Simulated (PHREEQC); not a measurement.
A solution holds 0.002 mol HF, 0.0057 mol (CH3)4NF, 0.00012 mol (NH4)2SiF6 and 0.0013 mol H3PO4 per kg of water, at 20 °C. Closed to the air; pH follows from the charge balance.

Computed with PHREEQC (ion-association model, phreeqc.dat).

Precipitation was switched off in this run.

Question: Order these F species by the share of F that they hold, largest first: HF2-, HF, F-, SiF6-2.

Answer: F- (58 %), HF (32 %), SiF6-2 (8.5 %), HF2- (1.2 %)

The pH is 3.36 and the ionic strength 0.00654 mol/kgw. (CH3)4N+ isn't in the database: it is added as a free cation with an ion size of 4 Å. SiF6-2 is the database's only silicon fluoride.
